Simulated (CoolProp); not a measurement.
The fluid at 293.15 K and 0.405 MPa is throttled through a valve to 0.271 MPa with no heat exchange. The same conditions are run with several fluids, on thermodynamics alone (safety and materials aside).

Computed with CoolProp (reference Helmholtz-energy equation of state of each fluid (propylene glycol: Eisenbach 2021; benzene: Thol 2012; 1-butene: Lemmon 2005; R245ca: Zhou 2016; ethylbenzene: Zhou 2012)).

```tsv
fluid	temperature change (K)	final density (kg/m³)
propylene glycol	+0.0	1040
benzene	+0.1	[?]
1-butene	+0.0	[?]
R245ca	+0.0	[?]
ethylbenzene	+0.1	[?]
```

Problem. Complete the blanks.

Solution. 
- benzene, final density (kg/m³): 879
- 1-butene, final density (kg/m³): 594
- R245ca, final density (kg/m³): 1400
- ethylbenzene, final density (kg/m³): 867
